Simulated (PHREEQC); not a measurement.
**Acid mine or pickling water**

Synthetic water in mg/L, 87 °C, pH 3.7, pe 12.5:

```tsv
constituent	mg/L
Na	671
K	406
Ca	90.5
Mg	20.2
Cl	599
S(6) as SO4	1370
Li	2.89
Ba	2.75
Pb	3.03
Zn	28.9
```

Valence states are taken as typed.

Model: ion-association model, wateq4f.dat, run in PHREEQC.

Question: Give the saturation index SI = log(IAP/K) of Larnakite (PbO:PbSO4), Cotunnite (PbCl2), Barite (BaSO4), Gypsum (CaSO4:2H2O), Zincite(c) (ZnO), Pb(OH)2 (Pb(OH)2), before anything precipitates. Which could form?

Answer: Larnakite -5.28; Cotunnite -5.40; Barite +1.80; Gypsum -0.81; Zincite(c) -4.97; Pb(OH)2 -4.69. Supersaturated: Barite. (pH 3.70.)

Constants without temperature data keep their 25 °C values here.
